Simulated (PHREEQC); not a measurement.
Dissolve 0.031 mol/kgw HF, 0.0008 mol/kgw NH4F, 0.15 mol/kgw (NH4)2SiF6 and 8.5e-05 mol/kgw H3PO4 at 80 °C. Closed to the air; pH follows from the charge balance.

Computed with PHREEQC (ion-association model, wateq4f.dat).

Q: Give the saturation index SI = log(IAP/K) of Chalcedony (SiO2), Quartz (SiO2), before anything precipitates. Which could form?

A: Chalcedony -0.95; Quartz -0.67. All of them are undersaturated. (pH 2.57.)

H3PO4, which wateq4f.dat lacks, is added to it with the constant of phreeqc.dat. Away from 25 °C the constants follow the database's enthalpies or fits; those with neither stay at their 25 °C values. SiF6-2 is the database's only silicon fluoride.
